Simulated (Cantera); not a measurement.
Input (Python, Cantera):

```python
import numpy as np
import cantera as ct

gas = ct.Solution("gri30.yaml")
gas.TPX = 373, 78000, {'CH4': 1, 'H2': 0.25, 'O2': 1.52, 'N2': 5.71}
flame = ct.FreeFlame(gas, width=0.048)
flame.set_refine_criteria(ratio=3, slope=0.08, curve=0.16)
flame.transport_model = "mixture-averaged"
flame.solve(loglevel=0, auto=True)
z, T = flame.grid, flame.T
thick = (T[-1] - T[0]) / np.gradient(T, z).max()
show = ['CH4', 'H2', 'O2', 'CH2O', 'CO2', 'H2O2']
print(f"laminar burning velocity  {flame.velocity[0] * 100:.3f} cm/s")
print(f"burnt temperature         {T[-1]:.1f} K")
print(f"thermal thickness         {thick * 1e3:.4f} mm")
print(f"grid points               {len(z)}")
z0 = z[flame.heat_release_rate.argmax()]
print(f"{'z/mm':>9s}{'T/K':>9s}{'u/(m/s)':>9s}" + "".join(f"{s:>11s}" for s in show))
rows = []
for k in (-3, -2, -1.5, -1, -0.5, -0.25, 0, 0.25, 0.5, 1, 2, 4, 8):
    zz = z0 + k * thick
    rows.append([k * thick, np.interp(zz, z, T), np.interp(zz, z, flame.velocity),
                 *(np.interp(zz, z, flame.X[gas.species_index(s)]) for s in show)])
    print(f"{rows[-1][0] * 1e3:9.3f}{rows[-1][1]:9.1f}{rows[-1][2]:9.3f}" + "".join(f"{x:11.3e}" for x in rows[-1][3:]))
```

Result:

```
laminar burning velocity  34.152 cm/s
burnt temperature         2049.8 K
thermal thickness         0.7632 mm
grid points               152
     z/mm      T/K  u/(m/s)        CH4         H2         O2       CH2O        CO2       H2O2
   -2.290    373.2    0.342  1.178e-01  3.070e-02  1.790e-01  1.931e-08  7.105e-08  6.837e-09
   -1.526    376.4    0.346  1.172e-01  3.340e-02  1.784e-01  6.840e-07  2.553e-06  1.450e-07
   -1.145    392.9    0.363  1.158e-01  3.714e-02  1.770e-01  7.208e-06  2.750e-05  1.016e-06
   -0.763    511.8    0.477  1.078e-01  4.458e-02  1.688e-01  1.099e-04  4.608e-04  7.399e-06
   -0.382   1009.9    0.960  7.305e-02  5.521e-02  1.254e-01  7.690e-04  4.969e-03  1.506e-05
   -0.191   1413.9    1.361  4.119e-02  6.049e-02  8.123e-02  8.937e-04  1.137e-02  6.157e-06
    0.000   1769.8    1.723  1.220e-02  6.327e-02  3.446e-02  4.347e-04  2.065e-02  1.005e-06
    0.191   1936.2    1.890  1.938e-03  6.254e-02  9.692e-03  1.168e-04  2.916e-02  1.993e-07
    0.382   1984.2    1.934  3.089e-04  6.236e-02  2.426e-03  2.530e-05  3.484e-02  5.033e-08
    0.763   2004.6    1.950  1.602e-05  6.360e-02  2.517e-04  1.588e-06  3.991e-02  2.061e-08
    1.526   2015.3    1.957  4.299e-07  6.465e-02  8.324e-05  4.439e-08  4.184e-02  1.455e-08
    3.053   2026.4    1.967  5.994e-09  6.504e-02  4.947e-05  1.797e-09  4.192e-02  9.571e-09
    6.106   2037.2    1.976  7.240e-11  6.531e-02  2.387e-05  1.387e-09  4.171e-02  5.122e-09
```

Model: GRI-Mech 3.0 (53 species, 325 reactions), integrated in Cantera. Burning velocities carry a grid error of a few per cent, more on coarse grids.
